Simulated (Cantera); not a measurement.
Feed: 1 mol Ti(NMe2)4, 0.22 mol CH4, 55 mol N2, at 1450 K.

Equilibrium computed with Cantera from the NASA thermochemical tables; the gas is ideal and each condensed phase is pure. Candidate condensed phases: C, C6H6, C7H8, C8H18, Ti, TiC, TiN; 93 gas species. The feed counts by its element totals alone. TiN, TiC: taken at fixed stoichiometry. Condensed phases not in the tables: solid solutions among these carbides, nitrides and lower oxides. Kinetics and transport are ignored.

x: gas mole fraction; n: condensed amount in mol.

```json
[
 {"P (Pa)": "10", "x N2": "0.821", "x H2": "0.179", "x H": "…", "x HCN": "0.000281", "x CH4": "1.06e-8", "x NH3": "4.96e-10", "n C(graphite)": "7.20", "n TiC(s)": "1.00", "n TiN(s)": "0"},
 {"P (Pa)": "46", "x N2": "0.821", "x H2": "0.179", "x H": "…", "x HCN": "0.000281", "x CH4": "4.86e-8", "x NH3": "2.28e-9", "n C(graphite)": "7.20", "n TiC(s)": "1.00", "n TiN(s)": "0"},
 {"P (Pa)": "220", "x N2": "0.821", "x H2": "0.179", "x H": "…", "x HCN": "0.000281", "x CH4": "2.33e-7", "x NH3": "1.09e-8", "n C(graphite)": "7.20", "n TiC(s)": "1.00", "n TiN(s)": "0"},
 {"P (Pa)": "1000", "x N2": "0.819", "x H2": "0.180", "x H": "…", "x HCN": "0.000282", "x CH4": "1.07e-6", "x NH3": "5.01e-8", "n C(graphite)": "8.20", "n TiC(s)": "0", "n TiN(s)": "1.00"},
 {"P (Pa)": "4600", "x N2": "0.819", "x H2": "0.180", "x H": "…", "x HCN": "0.000282", "x CH4": "4.94e-6", "x NH3": "2.31e-7", "n C(graphite)": "8.20", "n TiC(s)": "0", "n TiN(s)": "1.00"},
 {"P (Pa)": "22000", "x N2": "0.819", "x H2": "0.180", "x H": "…", "x HCN": "0.000282", "x CH4": "2.36e-5", "x NH3": "1.10e-6", "n C(graphite)": "8.20", "n TiC(s)": "0", "n TiN(s)": "1.00"},
 {"P (Pa)": "100000", "x N2": "0.819", "x H2": "0.180", "x H": "…", "x HCN": "0.000282", "x CH4": "0.000107", "x NH3": "5.01e-6", "n C(graphite)": "8.19", "n TiC(s)": "0", "n TiN(s)": "1.00"}
]
```

### Question
Some entries are withheld; supply them.

### Answer

- 10, x H: 0.000400
- 46, x H: 0.000187
- 220, x H: 8.53e-5
- 1000, x H: 4.02e-5
- 4600, x H: 1.87e-5
- 22000, x H: 8.56e-6
- 100000, x H: 4.01e-6
